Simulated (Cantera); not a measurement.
Carbon deposition, reforming and gasification: CO + NH₃ + H₂

A closed system holds: 1 mol CO, 1.3 mol NH₃, 79 mol H₂, at 2825 K.

These are equilibrium values from Cantera (NASA tables, ideal gas, pure condensed phases), not measurements of a reactor. Candidate condensed phases: C, C₆H₆, C₇H₈, C₈H₁₈, H₂O; 136 gas species. The ideal-gas law is rough above about 30 bar. Rates play no part.

From 10.0 Pa to 100 bar nothing is condensed. The main C-bearing gas is CO throughout.

```csv
P (Pa),x H,x H₂,x CO,x N₂,x H₂O,x HCN,x CH₄,x NH₃
10,0.978,0.0120,0.00618,0.00401,2.63e-9,3.41e-8,<1e-12,<1e-12
72,0.914,0.0754,0.00657,0.00427,4.96e-8,2.25e-7,<1e-12,7.54e-12
520,0.683,0.304,0.00797,0.00518,7.50e-7,1.16e-6,9.22e-12,4.86e-10
3700,0.365,0.619,0.00989,0.00643,5.01e-6,4.96e-6,7.30e-10,1.12e-8
27000,0.156,0.825,0.0111,0.00724,1.94e-5,1.72e-5,2.68e-8,1.33e-7
190000,0.0621,0.919,0.0117,0.00760,5.95e-5,4.98e-5,6.26e-7,1.13e-6
1400000,0.0233,0.957,0.0118,0.00770,0.000179,0.000132,1.29e-5,8.90e-6
10000000,0.00880,0.971,0.0115,0.00764,0.000594,0.000281,0.000202,6.47e-5
```
x: gas mole fraction; nothing condenses.
